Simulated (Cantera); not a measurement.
# TiN + H2 (sublimation and decomposition of ceramics)

A closed system holds: 1 mol TiN, 9.1 mol H2, at 13.3 mbar.

Equilibrium computed with Cantera from the NASA thermochemical tables; the gas is ideal and each condensed phase is pure. Candidate condensed phases: Ti, TiN; 10 gas species. TiN: taken at fixed stoichiometry. Equilibrium is a limit: real reactors are often held back by kinetics, nucleation or transport.

From 1525 K to 2525 K the condensed part is TiN(s). From 2625 K to 2825 K nothing is condensed.

```
T (K)  log p H2  log p H  log p Ti  log p N2  log p N  n TiN(s)
-----  --------  -------  --------  --------  -------  --------
1525      -1.88    -5.56    -10.12    -10.43     <-13      1.00
1625      -1.88    -5.09     -9.01     -9.31     <-13     1.000
1725      -1.88    -4.67     -8.02     -8.32     <-13     1.000
1825      -1.88    -4.29     -7.15     -7.45     <-13     1.000
1925      -1.88    -3.96     -6.36     -6.67   -12.87     1.000
2025      -1.88    -3.66     -5.66     -5.96   -11.87     0.998
2125      -1.89    -3.38     -5.02     -5.33   -10.97     0.993
2225      -1.90    -3.14     -4.45     -4.75   -10.15     0.975
2325      -1.92    -2.92     -3.92     -4.22    -9.40     0.913
2425      -1.96    -2.73     -3.44     -3.74    -8.71     0.720
2525      -2.04    -2.57     -3.00     -3.30    -8.08     0.124
2625      -2.10    -2.42     -2.97     -3.27    -7.69         0
2725      -2.17    -2.29     -2.99     -3.29    -7.35         0
2825      -2.27    -2.18     -3.02     -3.32    -7.04         0
```
log p: log10 of the partial pressure in bar; n: condensed amount in mol.
